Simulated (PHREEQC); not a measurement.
PHREEQC input (ion-association model, phreeqc.dat):

```
SOLUTION 1
  temp 25
  units mol/kgw
  pH 7 charge
  S(6) 0.2751
  Li 0.062
  Fe(3) 0.0094
END
```

Output (species under 1e-12 mol/kgw left out):

```
Initial solution 1.

-----------------------------Solution composition------------------------------

	Elements           Molality       Moles

	Fe(3)             9.400e-03   9.400e-03
	Li                6.200e-02   6.200e-02
	S(6)              2.751e-01   2.751e-01

----------------------------Description of solution----------------------------

                                       pH  =   0.744      Charge balance
                                       pe  =   4.000
    Specific Conductance (µS/cm,  25°C)  = 73892
                        Density (g/cm³)  =   1.01498
                               Volume (L)  =   1.01267
                        Activity of water  =   0.990
                 Ionic strength (mol/kgw)  =   3.501e-01
                       Mass of water (kg)  =   1.000e+00
                 Total alkalinity (eq/kg)  =  -4.788e-01
                       Temperature (°C)  =  25.00
                  Electrical balance (eq)  =   9.236e-14
 Percent error, 100*(Cat-|An|)/(Cat+|An|)  =   0.00
                               Iterations  =  15
                                  Total H  = 1.114724e+02
                                  Total O  = 5.660662e+01

----------------------------Distribution of species----------------------------

                                               Log       Log       Log    mole V
   Species          Molality    Activity  Molality  Activity     Gamma  cm³/mol

   H+              2.321e-01   1.803e-01    -0.634    -0.744    -0.110      0.00
   H2O             5.551e+01   9.904e-01     1.744    -0.004     0.000     18.07
Fe(3)         9.400e-03
   FeHSO4+2        4.554e-03   1.301e-03    -2.342    -2.886    -0.544     (0)
   FeSO4+          3.834e-03   2.695e-03    -2.416    -2.569    -0.153     (0)
   Fe(SO4)2-       7.513e-04   5.493e-04    -3.124    -3.260    -0.136     (0)
   Fe+3            2.566e-04   2.639e-05    -3.591    -4.579    -0.988     (0)
   FeOH+2          3.832e-06   9.360e-07    -5.417    -6.029    -0.612     (0)
   Fe2(OH)2+4      3.540e-09   2.358e-11    -8.451   -10.627    -2.176     (0)
   Fe(OH)2+        2.390e-09   1.703e-09    -8.622    -8.769    -0.147     (0)
Li            6.200e-02
   Li+             5.950e-02   4.317e-02    -1.225    -1.365    -0.139     -0.90
   LiSO4-          2.497e-03   1.756e-03    -2.603    -2.756    -0.153     (0)
S(6)          2.751e-01
   HSO4-           2.233e-01   1.633e-01    -0.651    -0.787    -0.136     40.78
   SO4-2           3.939e-02   9.315e-03    -1.405    -2.031    -0.626     16.63
   FeHSO4+2        4.554e-03   1.301e-03    -2.342    -2.886    -0.544     (0)
   FeSO4+          3.834e-03   2.695e-03    -2.416    -2.569    -0.153     (0)
   LiSO4-          2.497e-03   1.756e-03    -2.603    -2.756    -0.153     (0)
   Fe(SO4)2-       7.513e-04   5.493e-04    -3.124    -3.260    -0.136     (0)

------------------------------Saturation indices-------------------------------

  Phase               SI** log IAP   log K(298 K,   1 atm)

  Fe(OH)3(a)       -7.25     -2.36    4.89  Fe(OH)3
  Goethite         -1.35     -2.35   -1.00  FeOOH
  H2(g)            -9.54    -12.64   -3.10  H2
  H2O(g)           -1.51     -0.00    1.50  H2O
  Hematite         -0.70     -4.71   -4.01  Fe2O3
  O2(g)           -64.22    -67.11   -2.89  O2

**For a gas, SI = log10(fugacity). Fugacity = pressure * phi / 1 atm.
  For ideal gases, phi = 1.
```

Precipitation was switched off in this run. Species that the database lacks are ignored. Rows of some solids may be left out of the saturation table. The pe isn't typed and stays at its default of 4, so the indices of metals, sulfur and redox gases mean little. The printed conductance leaves out ions that have no diffusion coefficient in the database.
